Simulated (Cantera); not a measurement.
# Reactions in the system Cr-H-N-O

Source: NASA polynomial tables (part measured, part estimated), evaluated in Cantera. Values are per mole of reaction as written; species without (g) are pure solids or liquids, kept so even where they would boil at 1 bar.

4 NH₃(g) + 2 Cr₂O₃ ⇌ 6 H₂(g) + 3 O₂(g) + 4 CrN

```csv
T (K),ΔH° (kJ),ΔS° (J/K),ΔG° (kJ),log10 K
300,1984.9,618.2,1799.5,-313.31
1375,2023.9,690.5,1074.5,-40.82
1425,2024.0,690.6,1040.0,-38.12
1475,2024.2,690.7,1005.4,-35.60
1525,2024.2,690.7,970.9,-33.25
1575,2024.2,690.7,936.4,-31.05
1625,2024.1,690.6,901.8,-28.99
1675,2024.0,690.6,867.3,-27.05
1725,2023.9,690.5,832.8,-25.22
1775,2023.7,690.4,798.2,-23.49
1825,2023.4,690.3,763.7,-21.86
```
